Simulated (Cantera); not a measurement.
Source: NASA polynomial tables (part measured, part estimated), evaluated in Cantera. Values are per mole of reaction as written; species without (g) are pure solids or liquids, kept so even where they would boil at 1 bar.

1.333 Fe + O2(g) ⇌ 0.6667 Fe2O3

```tsv
T (K)	ΔH° (kJ)	ΔS° (J/K)	ΔG° (kJ)	log10 K
948	-538.5	-164.0	-383.0	21.10
973	-538.3	-163.8	-378.9	20.34
998	-538.3	-163.8	-374.8	19.62
1023	(withheld)	(withheld)	(withheld)	(withheld)
1048	-539.6	-165.0	-366.6	18.27
1073	(withheld)	(withheld)	(withheld)	(withheld)
1098	-540.5	-165.9	-358.3	17.05
1123	-540.3	-165.8	-354.2	16.47
1148	(withheld)	(withheld)	(withheld)	(withheld)
```

Problem. Fill in the missing entries.

Solution. 
- 1023, ΔH° (kJ): -538.6
- 1023, ΔS° (J/K): -164.1
- 1023, ΔG° (kJ): -370.7
- 1023, log10 K: 18.93
- 1073, ΔH° (kJ): -540.3
- 1073, ΔS° (J/K): -165.7
- 1073, ΔG° (kJ): -362.5
- 1073, log10 K: 17.65
- 1148, ΔH° (kJ): -540.0
- 1148, ΔS° (J/K): -165.5
- 1148, ΔG° (kJ): -350.1
- 1148, log10 K: 15.93
